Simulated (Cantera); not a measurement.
Charge: 1 mol CH3OH, 0.072 mol NH3, at 2500 K and 1000 Pa.

Cantera equilibrium calculation (NASA polynomials, part measured and part estimated; ideal gas, pure solids and liquids). Candidate condensed phases: C, C6H6, C7H8, C8H18, H2O; 136 gas species. Kinetics and transport are ignored.

Base state: H2 0.519, CO 0.289, H 0.181, N2 0.0104, HCN 1.40e-5, H2O 1.36e-5 (mole fractions); condensed: gas only.

### Question
What changes in the equilibrium state with this change: pressure from 1000 Pa to 450 Pa?

### Answer
| species | before | after |
|---|---|---|
| H2 | 0.519 | 0.459 |
| CO | 0.289 | 0.278 |
| H | 0.181 | 0.254 |
| N2 | 0.0104 | 0.00999 |
| H2O | 1.36e-5 | 7.86e-6 |
| HCN | 1.40e-5 | 8.49e-6 |

### Question
What changes in the equilibrium state with this change: NH3 from 0.072 to 0.032 mol?

### Answer
```
species   before    after
-------  -------  -------
H2         0.519    0.518
CO         0.289    0.297
H          0.181    0.181
N2        0.0104  0.00474
HCN      1.40e-5  1.16e-5
H2O      1.36e-5  1.13e-5
```
